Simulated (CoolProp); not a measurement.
A single-stage vapour-compression cycle with the fluid: evaporating at 310.15 K (dew point), condensing at 375.15 K (bubble point), superheat 2 K, subcooling 0 K, compressor efficiency 0.8, no pressure losses. The same conditions are run with several fluids, on thermodynamics alone (safety and materials aside).

Computed with CoolProp (reference Helmholtz-energy equation of state of each fluid (n-perfluorobutane: Gao 2022; R245ca: Zhou 2016; cyclohexane: Zhou 2014; isopentane: Lemmon 2006; R1224YDZ: Akasaka 2023)).

| fluid | cooling COP | pressure ratio | refrigerating effect (kJ/kg) | volumetric capacity (kJ/m³) | vapour fraction after the valve |
|---|---|---|---|---|---|
| n-perfluorobutane | 0.105 | 4.78 | 1.47 | 59.7 | 0 |
| R245ca | 2.49 | 6.24 | 104 | 882 | 0.484 |
| cyclohexane | 2.95 | 8.44 | 253 | 181 | 0.350 |
| isopentane | 2.47 | 5.48 | 174 | 705 | 0.491 |
| R1224YDZ | 2.34 | 5.46 | 77.7 | 1070 | 0.520 |

The compression ends wet for: n-perfluorobutane; R245ca; cyclohexane; isopentane; R1224YDZ.
